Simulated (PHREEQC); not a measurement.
PHREEQC input (ion-association model, wateq4f.dat):

```
SOLUTION 1
  temp 25
  units mmol/kgw
  pH 7 charge
  F 4.5
  S(6) 37
  Mn(2) 37
END
```

Output (species under 1e-10 mol/kgw left out):

```
Initial solution 1.

-----------------------------Solution composition------------------------------

	Elements           Molality       Moles

	F                 4.500e-03   4.500e-03
	Mn(2)             3.700e-02   3.700e-02
	S(6)              3.700e-02   3.700e-02

----------------------------Description of solution----------------------------

                                       pH  =   3.011      Charge balance
                                       pe  =   4.000
                        Activity of water  =   0.999
                 Ionic strength (mol/kgw)  =   9.243e-02
                       Mass of water (kg)  =   1.000e+00
                 Total alkalinity (eq/kg)  =  -4.500e-03
                       Temperature (°C)  =  25.00
                  Electrical balance (eq)  =  -3.392e-11
 Percent error, 100*(Cat-|An|)/(Cat+|An|)  =  -0.00
                               Iterations  =   8
                                  Total H  = 1.110169e+02
                                  Total O  = 5.565422e+01

----------------------------Distribution of species----------------------------

                                               Log       Log       Log    mole V
   Species          Molality    Activity  Molality  Activity     Gamma  cm³/mol

   H+              1.176e-03   9.744e-04    -2.930    -3.011    -0.082      0.00
   H2O             5.551e+01   9.989e-01     1.744    -0.000     0.000     18.07
F             4.500e-03
   HF              2.254e-03   2.302e-03    -2.647    -2.638     0.009     (0)
   F-              2.053e-03   1.575e-03    -2.688    -2.803    -0.115     (0)
   MnF+            1.303e-04   1.027e-04    -3.885    -3.989    -0.103     (0)
   HF2-            1.813e-05   1.392e-05    -4.742    -4.856    -0.115     (0)
   H2F2            1.352e-05   1.381e-05    -4.869    -4.860     0.009     (0)
Mn(2)         3.700e-02
   Mn+2            2.300e-02   9.418e-03    -1.638    -2.026    -0.388     (0)
   MnSO4           1.387e-02   1.416e-02    -1.858    -1.849     0.009     (0)
   MnF+            1.303e-04   1.027e-04    -3.885    -3.989    -0.103     (0)
   MnOH+           3.149e-10   2.482e-10    -9.502    -9.605    -0.103     (0)
S(6)          3.700e-02
   SO4-2           2.211e-02   8.457e-03    -1.655    -2.073    -0.417     (0)
   MnSO4           1.387e-02   1.416e-02    -1.858    -1.849     0.009     (0)
   HSO4-           1.025e-03   8.012e-04    -2.989    -3.096    -0.107     (0)

------------------------------Saturation indices-------------------------------

  Phase               SI** log IAP   log K(298 K,   1 atm)

  Birnessite      -25.58     18.02   43.60  MnO2
  H2(g)           -14.02    -17.17   -3.15  H2
  H2O(g)           -1.51     -0.00    1.51  H2O
  Hausmannite     -35.02     26.01   61.03  Mn3O4
  Manganite       -14.33     11.01   25.34  MnOOH
  MnSO4            -6.77     -4.10    2.67  MnSO4
  Nsutite         -24.55     18.02   42.56  MnO2
  O2(g)           -55.14    -58.04   -2.89  O2
  Pyrochroite     -11.20      4.00   15.20  Mn(OH)2
  Pyrolusite      -23.36     18.02   41.38  MnO2

**For a gas, SI = log10(fugacity). Fugacity = pressure * phi / 1 atm.
  For ideal gases, phi = 1.
```

No solid was allowed to form. Rows of some solids may be left out of the saturation table. The pe isn't typed and stays at its default of 4, so the indices of metals, sulfur and redox gases mean little.
